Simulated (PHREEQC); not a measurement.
Predominance of Ca at 25 °C: total Ca 3e-06 mol/kgw, in an inert sodium salt; pH is set by adding NaOH or an inert acid, and the ionic strength runs from 0.0010 to 0.32 mol/kgw over the map. No CO2 enters from the air. The second axis is log10 of total P in mol/kgw; Ca is present as Ca, under 0.21 atm of O2. The run lets Portlandite, Hydroxyapatite precipitate or redissolve, and no other solid.  Each point names the form that holds most of the Ca.

All values are PHREEQC results (ion-association model, wateq4f.dat), not measurements.

Question: Which form predominates at each of these points? (1) pH 9, log total P -1.2; (2) pH 7.5, log total P -1.2; (3) pH 4.5, log total P -6.2; (4) pH 1.5, log total P -4.53; (5) pH 8, log total P -1.62.

Answer: (1) CaPO4-; (2) CaHPO4 (aq); (3) Ca+2; (4) Ca+2; (5) CaHPO4 (aq).

Phases and species missing from the database can't appear, and slow reactions may keep a real system off this map. H3PO4, which wateq4f.dat lacks, is added to it with the constant of phreeqc.dat.
